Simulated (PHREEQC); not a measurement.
PHREEQC input (ion-association model, phreeqc.dat):

```
SOLUTION 1
  temp 20
  units mmol/kgw
  pH 7 charge
  N(5) 0.99
  S(6) 2.2
  Cu(2) 14.2
  Cl 24
END
```

Output (species under 1e-12 mol/kgw left out):

```
Initial solution 1.

-----------------------------Solution composition------------------------------

	Elements           Molality       Moles

	Cl                2.400e-02   2.400e-02
	Cu(2)             1.420e-02   1.420e-02
	N(5)              9.900e-04   9.900e-04
	S(6)              2.200e-03   2.200e-03

----------------------------Description of solution----------------------------

                                       pH  =   3.093      Charge balance
                                       pe  =   4.000
    Specific Conductance (µS/cm,  20°C)  = 2856
                        Density (g/cm³)  =   1.00008
                               Volume (L)  =   1.00195
                        Activity of water  =   0.999
                 Ionic strength (mol/kgw)  =   4.170e-02
                       Mass of water (kg)  =   1.000e+00
                 Total alkalinity (eq/kg)  =  -9.900e-04
                       Temperature (°C)  =  20.00
                  Electrical balance (eq)  =   2.524e-10
 Percent error, 100*(Cat-|An|)/(Cat+|An|)  =   0.00
                               Iterations  =   7
                                  Total H  = 1.110134e+02
                                  Total O  = 5.551799e+01

----------------------------Distribution of species----------------------------

                                               Log       Log       Log    mole V
   Species          Molality    Activity  Molality  Activity     Gamma  cm³/mol

   H+              9.357e-04   8.067e-04    -3.029    -3.093    -0.064      0.00
   OH-             1.028e-11   8.480e-12   -10.988   -11.072    -0.084     -4.13
   H2O             5.551e+01   9.993e-01     1.744    -0.000     0.000     18.05
Cl            2.400e-02
   Cl-             2.367e-02   1.958e-02    -1.626    -1.708    -0.082     18.06
   CuCl+           3.278e-04   2.717e-04    -3.484    -3.566    -0.081      2.19
   CuCl2           2.678e-06   2.704e-06    -5.572    -5.568     0.004     24.79
   CuCl3-          2.071e-10   1.716e-10    -9.684    -9.765    -0.081     (0)
Cu(2)         1.420e-02
   Cu+2            1.304e-02   6.615e-03    -1.885    -2.179    -0.295    -26.14
   CuSO4           8.299e-04   8.379e-04    -3.081    -3.077     0.004     12.42
   CuCl+           3.278e-04   2.717e-04    -3.484    -3.566    -0.081      2.19
   CuCl2           2.678e-06   2.704e-06    -5.572    -5.568     0.004     24.79
   CuOH+           9.885e-08   8.194e-08    -7.005    -7.086    -0.081     (0)
   Cu2(OH)2+2      3.686e-09   1.773e-09    -8.433    -8.751    -0.318     (0)
   Cu(OH)2         2.101e-10   2.121e-10    -9.678    -9.673     0.004     (0)
   CuCl3-          2.071e-10   1.716e-10    -9.684    -9.765    -0.081     (0)
N(5)          9.900e-04
   NO3-            9.900e-04   8.121e-04    -3.004    -3.090    -0.086     29.14
S(6)          2.200e-03
   SO4-2           1.316e-03   6.426e-04    -2.881    -3.192    -0.311     14.42
   CuSO4           8.299e-04   8.379e-04    -3.081    -3.077     0.004     12.42
   HSO4-           5.438e-05   4.529e-05    -4.265    -4.344    -0.079     40.06

------------------------------Saturation indices-------------------------------

  Phase               SI** log IAP   log K(293 K,   1 atm)

  H2(g)           -14.23    -17.31   -3.09  H2
  H2O(g)           -1.63     -0.00    1.63  H2O
  O2(g)           -56.54    -59.39   -2.85  O2

**For a gas, SI = log10(fugacity). Fugacity = pressure * phi / 1 atm.
  For ideal gases, phi = 1.
```

This is a speciation only: nothing precipitates in the calculation. Complexes and solids missing from the database can't appear. Rows of some solids may be left out of the saturation table. The pe isn't typed and stays at its default of 4, so the indices of metals, sulfur and redox gases mean little.
